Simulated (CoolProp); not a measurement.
A single-stage vapour-compression cycle with CF3OCH3 (HFE-143m): evaporating at 265.15 K (dew point), condensing at 326.15 K (bubble point), superheat 2 K, subcooling 0 K, compressor efficiency 0.6, no pressure losses. Each further row changes one setting.

Values from CoolProp's reference Helmholtz-energy equation of state, Akasaka 2012.

| case | cooling COP | pressure ratio | discharge temperature (K) | refrigerating effect (kJ/kg) | volumetric capacity (kJ/m³) |
|---|---|---|---|---|---|
| as stated | [?] | 6.32 | 350.8 | 116 | 1070 |
| evaporating temperature 270.15 K | 2.04 | 5.25 | [?] | [?] | 1320 |
| condensing temperature 321.15 K | 2.04 | 5.59 | [?] | 124 | 1150 |
| subcooling 5 K | 1.90 | 6.32 | 350.8 | 124 | 1150 |
| superheat 12 K | 1.82 | 6.32 | 361.7 | [?] | 1110 |
| compressor efficiency 0.5 | [?] | 6.32 | 361.7 | 116 | 1070 |

**Question.** Fill in the missing entries.

**Answer.** 
- as stated, cooling COP: 1.78
- evaporating temperature 270.15 K, discharge temperature (K): 348.1
- evaporating temperature 270.15 K, refrigerating effect (kJ/kg): 119
- condensing temperature 321.15 K, discharge temperature (K): 344.9
- superheat 12 K, refrigerating effect (kJ/kg): 125
- compressor efficiency 0.5, cooling COP: 1.48
